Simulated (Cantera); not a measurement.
A freely propagating, adiabatic, planar premixed flame of 8.70 % C₂H₆, 21.7 % O₂, 69.6 % N₂, unburnt at 575 K and 1.00 atm; mixture-averaged transport, grid criteria slope 0.08 and curve 0.16, no radiation.

Cantera simulation using GRI-Mech 3.0 (53 species, 325 reactions); the numbers are that mechanism's predictions, not measurements. Burning velocities carry a grid error of a few per cent, more on coarse grids.

x: mole fraction of selected species; z is measured from the peak of heat release.

| z (mm) | T (K) | u (m/s) | x C₂H₆ | x O₂ | x H₂O₂ | x H₂ | x CH₄ | x CH₂ |
|---|---|---|---|---|---|---|---|---|
| -0.878 | 575 | 1.23 | 0.0867 | 0.217 | 8.24e-8 | 0.00294 | 1.91e-6 | <1e-8 |
| -0.586 | 578 | 1.25 | 0.0862 | 0.215 | 1.27e-6 | 0.00843 | 2.52e-5 | <1e-8 |
| -0.439 | 589 | 1.28 | 0.0855 | 0.213 | 5.61e-6 | 0.0148 | 0.000104 | <1e-8 |
| -0.293 | 662 | 1.46 | 0.0822 | 0.204 | 3.28e-5 | 0.0270 | 0.000616 | <1e-8 |
| -0.146 | 1108 | 2.55 | 0.0554 | 0.155 | 9.65e-5 | 0.0467 | 0.00387 | 3.04e-7 |
| -0.0732 | 1535 | 3.66 | 0.0217 | 0.104 | 3.18e-5 | 0.0567 | 0.00660 | 1.67e-5 |
| 0 | 1916 | 4.70 | 0.00148 | 0.0521 | 2.80e-6 | 0.0605 | 0.00471 | 0.000139 |
| 0.0732 | 2120 | 5.24 | 1.15e-5 | 0.0210 | 5.12e-7 | 0.0577 | 0.00119 | 0.000129 |
| 0.146 | 2193 | 5.42 | 8.37e-8 | 0.00829 | 1.39e-7 | 0.0552 | 0.000202 | 4.27e-5 |
| 0.293 | 2228 | 5.48 | <1e-8 | ? | ? | 0.0547 | ? | ? |
| 0.586 | 2247 | 5.51 | <1e-8 | 0.00104 | 5.27e-8 | 0.0559 | 2.43e-8 | 1.01e-8 |
| 1.17 | 2269 | 5.55 | <1e-8 | ? | ? | 0.0563 | <1e-8 | <1e-8 |
| 2.34 | 2297 | 5.61 | <1e-8 | 0.000500 | 3.21e-8 | 0.0565 | <1e-8 | <1e-8 |

Problem. What belongs in the gaps?

Solution. 
- 0.293, x O₂: 0.00209
- 0.293, x H₂O₂: 6.65e-8
- 0.293, x CH₄: 6.20e-6
- 0.293, x CH₂: 2.12e-6
- 1.17, x O₂: 0.000773
- 1.17, x H₂O₂: 4.33e-8
